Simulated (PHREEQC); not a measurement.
PHREEQC input (ion-association model, wateq4f.dat):

```
SOLUTION 1
  temp 85
  units mmol/kgw
  pH 7 charge
  S(-2) 31
  C(4) 0.16
  Na 0.16
  Cl 24
  Cd 12
END
```

Output:

```
Initial solution 1.

-----------------------------Solution composition------------------------------

	Elements           Molality       Moles

	C(4)              1.600e-04   1.600e-04
	Cd                1.200e-02   1.200e-02
	Cl                2.400e-02   2.400e-02
	Na                1.600e-04   1.600e-04
	S(-2)             3.100e-02   3.100e-02

----------------------------Description of solution----------------------------

                                       pH  =   1.849      Charge balance
                                       pe  =   4.000
                        Activity of water  =   0.999
                 Ionic strength (mol/kgw)  =   2.400e-02
                       Mass of water (kg)  =   1.000e+00
                 Total alkalinity (eq/kg)  =   1.600e-04
                       Total CO2 (mol/kg)  =   1.600e-04
                       Temperature (°C)  =  85.00
                  Electrical balance (eq)  =   1.247e-18
 Percent error, 100*(Cat-|An|)/(Cat+|An|)  =   0.00
                               Iterations  =  11
                                  Total H  = 1.110743e+02
                                  Total O  = 5.550654e+01

----------------------------Distribution of species----------------------------

                                               Log       Log       Log    mole V
   Species          Molality    Activity  Molality  Activity     Gamma  cm³/mol

   H+              1.627e-02   1.414e-02    -1.789    -1.849    -0.061      0.00
   OH-             2.544e-11   2.137e-11   -10.594   -10.670    -0.076     (0)
   H2O             5.551e+01   9.989e-01     1.744    -0.000     0.000     18.60
C(4)          1.600e-04
   CO2             1.600e-04   1.609e-04    -3.796    -3.793     0.002     (0)
   HCO3-           5.864e-09   4.994e-09    -8.232    -8.302    -0.070     (0)
   NaHCO3          3.784e-13   3.805e-13   -12.422   -12.420     0.002     (0)
   CdHCO3+         2.645e-13   2.233e-13   -12.578   -12.651    -0.073     (0)
   CO3-2           4.989e-17   2.624e-17   -16.302   -16.581    -0.279     (0)
   NaCO3-          9.655e-19   8.222e-19   -18.015   -18.085    -0.070     (0)
   CdCO3           2.932e-20   2.948e-20   -19.533   -19.531     0.002     (0)
   Cd(CO3)2-2      4.808e-33   2.446e-33   -32.318   -32.612    -0.294     (0)
Cd            1.200e-02
   CdHS+           7.557e-03   6.382e-03    -2.122    -2.195    -0.073     (0)
   Cd(HS)2         4.436e-03   4.461e-03    -2.353    -2.351     0.002     (0)
   CdCl+           3.812e-06   3.220e-06    -5.419    -5.492    -0.073     (0)
   Cd+2            2.780e-06   1.414e-06    -5.556    -5.849    -0.294     (0)
   CdCl2           3.237e-07   3.255e-07    -6.490    -6.487     0.002     (0)
   Cd(HS)3-        2.439e-07   2.060e-07    -6.613    -6.686    -0.073     (0)
   CdCl3-          1.041e-08   8.790e-09    -7.983    -8.056    -0.073     (0)
   Cd(HS)4-2       1.913e-11   9.733e-12   -10.718   -11.012    -0.294     (0)
   CdOH+           3.994e-13   3.373e-13   -12.399   -12.472    -0.073     (0)
   CdOHCl          2.708e-13   2.723e-13   -12.567   -12.565     0.002     (0)
   CdHCO3+         2.645e-13   2.233e-13   -12.578   -12.651    -0.073     (0)
   Cd2OH+3         5.739e-18   1.254e-18   -17.241   -17.902    -0.660     (0)
   CdCO3           2.932e-20   2.948e-20   -19.533   -19.531     0.002     (0)
   Cd(OH)2         3.133e-23   3.150e-23   -22.504   -22.502     0.002     (0)
   Cd(CO3)2-2      4.808e-33   2.446e-33   -32.318   -32.612    -0.294     (0)
   Cd(OH)3-        2.956e-34   2.496e-34   -33.529   -33.603    -0.073     (0)
   Cd(OH)4-2       0.000e+00   0.000e+00   -45.510   -45.804    -0.294     (0)
Cl            2.400e-02
   Cl-             2.400e-02   2.018e-02    -1.620    -1.695    -0.075     (0)
   CdCl+           3.812e-06   3.220e-06    -5.419    -5.492    -0.073     (0)
   CdCl2           3.237e-07   3.255e-07    -6.490    -6.487     0.002     (0)
   CdCl3-          1.041e-08   8.790e-09    -7.983    -8.056    -0.073     (0)
   CdOHCl          2.708e-13   2.723e-13   -12.567   -12.565     0.002     (0)
H(0)          1.713e-15
   H2              8.566e-16   8.614e-16   -15.067   -15.065     0.002     (0)
Na            1.600e-04
   Na+             1.600e-04   1.355e-04    -3.796    -3.868    -0.072     (0)
   NaHCO3          3.784e-13   3.805e-13   -12.422   -12.420     0.002     (0)
   NaCO3-          9.655e-19   8.222e-19   -18.015   -18.085    -0.070     (0)
O(0)          0.000e+00
   O2              0.000e+00   0.000e+00   -46.134   -46.132     0.002     (0)
S(-2)         3.100e-02
   H2S             1.457e-02   1.465e-02    -1.837    -1.834     0.002     (0)
   CdHS+           7.557e-03   6.382e-03    -2.122    -2.195    -0.073     (0)
   Cd(HS)2         4.436e-03   4.461e-03    -2.353    -2.351     0.002     (0)
   HS-             3.631e-07   3.051e-07    -6.440    -6.516    -0.076     (0)
   Cd(HS)3-        2.439e-07   2.060e-07    -6.613    -6.686    -0.073     (0)
   Cd(HS)4-2       1.913e-11   9.733e-12   -10.718   -11.012    -0.294     (0)
   S-2             1.532e-16   7.974e-17   -15.815   -16.098    -0.284     (0)

------------------------------Saturation indices-------------------------------

  Phase               SI** log IAP   log K(358 K,   1 atm)

  Cd(gamma)       -25.21    -13.85   11.36  Cd
  Cd(OH)2         -15.80     -2.15   13.65  Cd(OH)2
  Cd(OH)2(a)      -13.33     -2.15   11.18  Cd(OH)2
  CdCl2            -8.01     -9.24   -1.23  CdCl2
  CdCl2:2.5H2O     -7.51     -9.24   -1.73  CdCl2:2.5H2O
  CdCl2:H2O        -7.31     -9.24   -1.93  CdCl2:H2O
  CdMetal         -25.13    -13.85   11.28  Cd
  CdOHCl           -8.31     -5.70    2.61  CdOHCl
  CO2(g)           -1.87     -3.79   -1.92  CO2
  Greenockite       3.41    -10.52  -13.92  CdS
  H2(g)           -11.70    -15.06   -3.37  H2
  H2O(g)           -0.22     -0.00    0.22  H2O
  H2S(g)           -0.28     -1.83   -1.56  H2S
  Halite           -7.26     -5.56    1.69  NaCl
  Monteponite     -12.88     -2.15   10.73  CdO
  Nahcolite       -12.08    -12.17   -0.09  NaHCO3
  Natron          -24.94    -24.32    0.62  Na2CO3:10H2O
  O2(g)           -43.02    -46.13   -3.11  O2
  Otavite         -10.33    -22.43  -12.10  CdCO3
  Sulfur            5.96     -8.10  -14.06  S
  Thermonatrite   -24.10    -24.32   -0.22  Na2CO3:H2O
  Trona           -33.48    -36.49   -3.01  NaHCO3:Na2CO3:2H2O

**For a gas, SI = log10(fugacity). Fugacity = pressure * phi / 1 atm.
  For ideal gases, phi = 1.
```

No solid was allowed to form. The solution is supersaturated, for example in Greenockite, so a real one may precipitate; this is no full list. Complexes and solids missing from the database can't appear. Away from 25 °C the constants follow the database's enthalpies or fits; those with neither stay at their 25 °C values. The polysulfide entries of wateq4f.dat were taken out for this run. Rows of some solids may be left out of the saturation table. The pe isn't typed and stays at its default of 4, so the indices of metals, sulfur and redox gases mean little. Solids whose constants lack an enthalpy keep their 25 °C log K in the table.
